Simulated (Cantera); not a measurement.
A Cantera script and what it prints.

```python
import numpy as np
import cantera as ct

gas_names = """
    H2O H2
""".split()
cond_names = """
    V(cr) V(L) VO(s) VO(L)
""".split()


def load(file, names, dense=False):
    # The tables refer to 1 bar. Condensed volumes are neglected.
    table = {s.name: s for s in ct.Species.list_from_file(file)}
    out = []
    for n in names:
        d = dict(table[n].input_data)
        d["thermo"] = dict(d["thermo"], **{"reference-pressure": 1e5})
        if dense:
            d["equation-of-state"] = {"model": "constant-volume", "density": "1e6 g/cm^3"}
        out.append(ct.Species.from_dict(d))
    return out


species = {s.name: s for s in load("nasa_gas.yaml", gas_names) + load("nasa_condensed.yaml", cond_names)}
# Each term lists the table entries of one substance; the one whose range holds T is used.
reactions = {
    'H2O(g) + V = VO + H2(g)':
        [(-1, ['H2O']), (-1, ['V(cr)', 'V(L)']), (1, ['VO(s)', 'VO(L)']), (1, ['H2'])],
}


def pick(names, T):
    return next(species[n] for n in names if species[n].thermo.min_temp <= T <= species[n].thermo.max_temp)


results = []
for label, terms in reactions.items():
    print(label)
    print("     T/K   dH/kJ  dS/(J/K)   dG/kJ   log10 K")
    for T in [1723, 1823, 1923, 2023, 2123, 2223, 2323, 2423, 2523, 2623]:
        used = [(nu, pick(names, T)) for nu, names in terms]
        dH = sum(nu * s.thermo.h(T) for nu, s in used) / 1e6
        dS = sum(nu * s.thermo.s(T) for nu, s in used) / 1e3
        dG = dH - T * dS / 1e3
        logK = -dG * 1e6 / (ct.gas_constant * T * np.log(10))
        results.append((label, T, dH, dS, dG, logK, [s.name for _, s in used]))
        print(f"{T:8g} {dH:8.1f} {dS:8.1f} {dG:8.1f} {logK:8.2f}")
```

It prints:

```
H2O(g) + V = VO + H2(g)
     T/K   dH/kJ  dS/(J/K)   dG/kJ   log10 K
    1723   -163.2    -15.3   -136.8     4.15
    1823   -161.4    -14.3   -135.3     3.88
    1923   -159.6    -13.3   -134.0     3.64
    2023   -157.8    -12.4   -132.7     3.43
    2123   -102.6     14.3   -133.0     3.27
    2223   -125.4      3.9   -134.1     3.15
    2323   -125.6      3.8   -134.5     3.02
    2423   -125.8      3.8   -134.9     2.91
    2523   -126.0      3.7   -135.3     2.80
    2623   -126.3      3.6   -135.6     2.70
```

Cantera with NASA thermochemical tables; ideal gases at 1 bar, condensed phases pure. VO: taken at fixed stoichiometry. Condensed species are held in their standard states even where they would react or evaporate.
